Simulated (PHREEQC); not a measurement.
PHREEQC input (ion-association model, wateq4f.dat):

```
SOLUTION 1
  temp 73
  units mmol/kgw
  pH 7 charge
  S(-2) 19
  N(-3) 19
  Cl 6.18
  Na 0.78
  Mn(2) 2.7
  C(4) 1 CO2(g) -3.4
END
```

Output (species under 1e-12 mol/kgw left out):

```
Initial solution 1.

-----------------------------Solution composition------------------------------

	Elements           Molality       Moles

	C(4)              7.624e-05   7.624e-05  Equilibrium with CO2(g)
	Cl                6.180e-03   6.180e-03
	Mn(2)             2.700e-03   2.700e-03
	N(-3)             1.900e-02   1.900e-02
	Na                7.800e-04   7.800e-04
	S(-2)             1.900e-02   1.900e-02

----------------------------Description of solution----------------------------

                                       pH  =   7.261      Charge balance
                                       pe  =   4.000
                        Activity of water  =   0.999
                 Ionic strength (mol/kgw)  =   2.511e-02
                       Mass of water (kg)  =   1.000e+00
                 Total alkalinity (eq/kg)  =   1.900e-02
                       Total CO2 (mol/kg)  =   7.624e-05
                       Temperature (°C)  =  73.00
                  Electrical balance (eq)  =   2.725e-18
 Percent error, 100*(Cat-|An|)/(Cat+|An|)  =   0.00
                               Iterations  =   5
                                  Total H  = 1.111076e+02
                                  Total O  = 5.550647e+01

----------------------------Distribution of species----------------------------

                                               Log       Log       Log    mole V
   Species          Molality    Activity  Molality  Activity     Gamma  cm³/mol

   OH-             3.848e-06   3.237e-06    -5.415    -5.490    -0.075     (0)
   H+              6.304e-08   5.488e-08    -7.200    -7.261    -0.060      0.00
   H2O             5.551e+01   9.992e-01     1.744    -0.000     0.000     18.46
C(4)          7.624e-05
   HCO3-           5.626e-05   4.799e-05    -4.250    -4.319    -0.069     (0)
   MnCO3           7.295e-06   7.337e-06    -5.137    -5.134     0.003     (0)
   MnHCO3+         7.100e-06   6.039e-06    -5.149    -5.219    -0.070     (0)
   CO2             5.428e-06   5.459e-06    -5.265    -5.263     0.003     (0)
   CO3-2           1.236e-07   6.542e-08    -6.908    -7.184    -0.276     (0)
   NaHCO3          1.775e-08   1.785e-08    -7.751    -7.748     0.003     (0)
   NaCO3-          7.604e-09   6.485e-09    -8.119    -8.188    -0.069     (0)
Cl            6.180e-03
   Cl-             6.145e-03   5.174e-03    -2.211    -2.286    -0.075     (0)
   MnCl+           3.499e-05   2.977e-05    -4.456    -4.526    -0.070     (0)
   MnCl2           6.684e-08   6.723e-08    -7.175    -7.172     0.003     (0)
   MnCl3-          1.126e-10   9.582e-11    -9.948   -10.019    -0.070     (0)
Mn(2)         2.700e-03
   Mn+2            2.628e-03   1.412e-03    -2.580    -2.850    -0.270     (0)
   MnCl+           3.499e-05   2.977e-05    -4.456    -4.526    -0.070     (0)
   MnOH+           2.259e-05   1.922e-05    -4.646    -4.716    -0.070     (0)
   MnCO3           7.295e-06   7.337e-06    -5.137    -5.134     0.003     (0)
   MnHCO3+         7.100e-06   6.039e-06    -5.149    -5.219    -0.070     (0)
   MnCl2           6.684e-08   6.723e-08    -7.175    -7.172     0.003     (0)
   MnCl3-          1.126e-10   9.582e-11    -9.948   -10.019    -0.070     (0)
N(-3)         1.900e-02
   NH4+            1.638e-02   1.386e-02    -1.786    -1.858    -0.073     (0)
   NH3             2.619e-03   2.619e-03    -2.582    -2.582     0.000     (0)
Na            7.800e-04
   Na+             7.800e-04   6.616e-04    -3.108    -3.179    -0.071     (0)
   NaHCO3          1.775e-08   1.785e-08    -7.751    -7.748     0.003     (0)
   NaCO3-          7.604e-09   6.485e-09    -8.119    -8.188    -0.069     (0)
S(-2)         1.900e-02
   HS-             1.627e-02   1.369e-02    -1.788    -1.864    -0.075     (0)
   H2S             2.725e-03   2.740e-03    -2.565    -2.562     0.003     (0)
   S-2             9.773e-07   5.116e-07    -6.010    -6.291    -0.281     (0)

------------------------------Saturation indices-------------------------------

  Phase               SI** log IAP   log K(346 K,   1 atm)

  Birnessite       -9.41     34.19   43.60  MnO2
  CO2(g)           -3.40     -5.26   -1.86  CO2
  H2(g)           -22.52    -25.85   -3.33  H2
  H2O(g)           -0.44     -0.00    0.44  H2O
  H2S(g)           -1.10     -2.56   -1.46  H2S
  Halite           -7.14     -5.47    1.68  NaCl
  Hausmannite       6.73     57.53   50.80  Mn3O4
  Manganite        -2.41     22.93   25.34  MnOOH
  MnCl2:4H2O      -11.90     -7.42    4.48  MnCl2:4H2O
  MnS(Green)       -0.66      2.55    3.21  MnS
  Nahcolite        -7.33     -7.50   -0.17  NaHCO3
  Natron          -13.84    -13.55    0.29  Na2CO3:10H2O
  NH3(g)           -3.52     -2.58    0.94  NH3
  Nsutite          -8.37     34.19   42.56  MnO2
  O2(g)           -24.24    -27.34   -3.09  O2
  Pyrochroite      -3.53     11.67   15.20  Mn(OH)2
  Pyrolusite       -0.57     34.19   34.76  MnO2
  Rhodochrosite     1.24    -10.03  -11.28  MnCO3
  Rhodochrosite(d)   0.36    -10.03  -10.39  MnCO3
  Sulfur           15.93      1.71  -14.22  S
  Thermonatrite   -13.38    -13.54   -0.16  Na2CO3:H2O
  Trona           -18.42    -21.04   -2.62  NaHCO3:Na2CO3:2H2O

**For a gas, SI = log10(fugacity). Fugacity = pressure * phi / 1 atm.
  For ideal gases, phi = 1.
```

Precipitation was switched off in this run. Examples of supersaturated solids here: Rhodochrosite. Others may be too. Complexes and solids missing from the database can't appear. Constants without temperature data keep their 25 °C values here. The polysulfide entries of wateq4f.dat were taken out for this run. Rows of some solids may be left out of the saturation table. The pe isn't typed and stays at its default of 4, so the indices of metals, sulfur and redox gases mean little. Solids whose constants lack an enthalpy keep their 25 °C log K in the table.
